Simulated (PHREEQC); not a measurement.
PHREEQC input (ion-association model, phreeqc.dat):

```
SOLUTION 1
  temp 25
  units mol/kgw
  pH 7 charge
  Cl 0.0032
  S(6) 0.0154
  Zn 0.0154
END
```

Output (species under 1e-10 mol/kgw left out):

```
Initial solution 1.

-----------------------------Solution composition------------------------------

	Elements           Molality       Moles

	Cl                3.200e-03   3.200e-03
	S(6)              1.540e-02   1.540e-02
	Zn                1.540e-02   1.540e-02

----------------------------Description of solution----------------------------

                                       pH  =   2.716      Charge balance
                                       pe  =   4.000
    Specific Conductance (µS/cm,  25°C)  = 2874
                        Density (g/cm³)  =   0.99956
                               Volume (L)  =   1.00305
                        Activity of water  =   0.999
                 Ionic strength (mol/kgw)  =   4.177e-02
                       Mass of water (kg)  =   1.000e+00
                 Total alkalinity (eq/kg)  =  -3.200e-03
                       Temperature (°C)  =  25.00
                  Electrical balance (eq)  =   3.685e-11
 Percent error, 100*(Cat-|An|)/(Cat+|An|)  =   0.00
                               Iterations  =   8
                                  Total H  = 1.110156e+02
                                  Total O  = 5.556782e+01

----------------------------Distribution of species----------------------------

                                               Log       Log       Log    mole V
   Species          Molality    Activity  Molality  Activity     Gamma  cm³/mol

   H+              2.236e-03   1.925e-03    -2.651    -2.716    -0.065      0.00
   H2O             5.551e+01   9.995e-01     1.744    -0.000     0.000     18.07
Cl            3.200e-03
   Cl-             3.158e-03   2.608e-03    -2.501    -2.584    -0.083     18.24
   ZnCl+           4.176e-05   3.456e-05    -4.379    -4.461    -0.082    -13.93
   ZnCl2           9.349e-08   9.439e-08    -7.029    -7.025     0.004    102.03
   ZnCl3-          3.337e-10   2.762e-10    -9.477    -9.559    -0.082     16.83
   ZnOHCl          2.186e-10   2.207e-10    -9.660    -9.656     0.004     (0)
S(6)          1.540e-02
   SO4-2           8.821e-03   4.282e-03    -2.054    -2.368    -0.314     15.16
   ZnSO4           4.895e-03   4.943e-03    -2.310    -2.306     0.004     21.71
   HSO4-           9.640e-04   8.016e-04    -3.016    -3.096    -0.080     40.44
   Zn(SO4)2-2      3.600e-04   1.720e-04    -3.444    -3.764    -0.321    -12.18
Zn            1.540e-02
   Zn+2            1.010e-02   4.924e-03    -1.996    -2.308    -0.312    -24.89
   ZnSO4           4.895e-03   4.943e-03    -2.310    -2.306     0.004     21.71
   Zn(SO4)2-2      3.600e-04   1.720e-04    -3.444    -3.764    -0.321    -12.18
   ZnCl+           4.176e-05   3.456e-05    -4.379    -4.461    -0.082    -13.93
   ZnCl2           9.349e-08   9.439e-08    -7.029    -7.025     0.004    102.03
   ZnOH+           3.371e-09   2.803e-09    -8.472    -8.552    -0.080     (0)
   ZnCl3-          3.337e-10   2.762e-10    -9.477    -9.559    -0.082     16.83
   ZnOHCl          2.186e-10   2.207e-10    -9.660    -9.656     0.004     (0)

------------------------------Saturation indices-------------------------------

  Phase               SI** log IAP   log K(298 K,   1 atm)

  H2(g)           -13.48    -16.58   -3.10  H2
  H2O(g)           -1.50     -0.00    1.50  H2O
  O2(g)           -56.33    -59.22   -2.89  O2
  Zn(OH)2(e)       -8.38      3.12   11.50  Zn(OH)2

**For a gas, SI = log10(fugacity). Fugacity = pressure * phi / 1 atm.
  For ideal gases, phi = 1.
```

No solid was allowed to form. Rows of some solids may be left out of the saturation table. The pe isn't typed and stays at its default of 4, so the indices of metals, sulfur and redox gases mean little.
